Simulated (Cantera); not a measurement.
A closed system holds: 1 mol Ti(NMe2)4, 11 mol H2O, 220 mol N2, at 1825 K and 54.0 mbar.

Method: chemical equilibrium by Gibbs-energy minimisation in Cantera with the NASA 1993 tables (ideal gas, pure condensed phases). Candidate condensed phases: C, C6H6, C7H8, C8H18, H2O, Ti, TiC, TiN, TiO, TiO2, Ti2O3, Ti3O5, Ti4O7; 139 gas species. The feed counts by its element totals alone. Condensed phases not in the tables: Magnéli phases beyond Ti4O7. The numbers say what is thermodynamically allowed, not how fast it happens.

What is the equilibrium state?


| Property | Result |
|---|---|
| x(N2) | 0.877 |
| x(H2) | 0.0861 |
| x(CO) | 0.0312 |
| x(H2O) | 0.00452 |
| x(H) | 0.000556 |
| x(CO2) | 0.000418 |
| x(OH) | 2.04e-6 |
| n(Ti4O7(s)) | 0.250 mol |
| gas amount | 253.1 mol |
| log10 activity of Ti3O5(s) (absent) | -0.01 |
| log10 activity of Ti2O3(s) (absent) | -0.50 |
| log10 activity of C(graphite) (absent) | -5.09 |
